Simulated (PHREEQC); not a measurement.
PHREEQC input (ion-association model, wateq4f.dat):

```
SOLUTION 1
  temp 20
  units mmol/kgw
  pH 7 charge
  C(4) 33
  K 34.1
  I 1.1
  Cl 3.1
  Li 3.1
END
```

Output (species under 1e-12 mol/kgw left out):

```
Initial solution 1.

-----------------------------Solution composition------------------------------

	Elements           Molality       Moles

	C(4)              3.300e-02   3.300e-02
	Cl                3.100e-03   3.100e-03
	I                 1.100e-03   1.100e-03
	K                 3.410e-02   3.410e-02
	Li                3.100e-03   3.100e-03

----------------------------Description of solution----------------------------

                                       pH  =   8.230      Charge balance
                                       pe  =   4.000
                        Activity of water  =   0.999
                 Ionic strength (mol/kgw)  =   3.758e-02
                       Mass of water (kg)  =   1.000e+00
                 Total alkalinity (eq/kg)  =   3.300e-02
                       Total CO2 (mol/kg)  =   3.300e-02
                       Temperature (°C)  =  20.00
                  Electrical balance (eq)  =   1.075e-15
 Percent error, 100*(Cat-|An|)/(Cat+|An|)  =   0.00
                               Iterations  =   6
                                  Total H  = 1.110447e+02
                                  Total O  = 5.560483e+01

----------------------------Distribution of species----------------------------

                                               Log       Log       Log    mole V
   Species          Molality    Activity  Molality  Activity     Gamma  cm³/mol

   OH-             1.386e-06   1.152e-06    -5.858    -5.938    -0.080     (0)
   H+              6.793e-09   5.884e-09    -8.168    -8.230    -0.062      0.00
   H2O             5.551e+01   9.987e-01     1.744    -0.001     0.000     18.05
C(4)          3.300e-02
   HCO3-           3.223e-02   2.725e-02    -1.492    -1.565    -0.073     (0)
   CO2             3.834e-04   3.867e-04    -3.416    -3.413     0.004     (0)
   CO3-2           3.820e-04   1.950e-04    -3.418    -3.710    -0.292     (0)
Cl            3.100e-03
   Cl-             3.100e-03   2.581e-03    -2.509    -2.588    -0.080     (0)
I             1.100e-03
   I-              1.100e-03   9.225e-04    -2.959    -3.035    -0.076     (0)
K             3.410e-02
   K+              3.410e-02   2.839e-02    -1.467    -1.547    -0.080     (0)
Li            3.100e-03
   Li+             3.100e-03   2.633e-03    -2.509    -2.580    -0.071     (0)

------------------------------Saturation indices-------------------------------

  Phase               SI** log IAP   log K(293 K,   1 atm)

  CO2(g)           -2.01     -3.41   -1.41  CO2
  H2(g)           -24.46    -27.59   -3.13  H2
  H2O(g)           -1.64     -0.00    1.64  H2O
  O2(g)           -35.99    -38.84   -2.85  O2

**For a gas, SI = log10(fugacity). Fugacity = pressure * phi / 1 atm.
  For ideal gases, phi = 1.
```

No solid was allowed to form. Rows of some solids may be left out of the saturation table. The pe isn't typed and stays at its default of 4, so the indices of metals, sulfur and redox gases mean little.
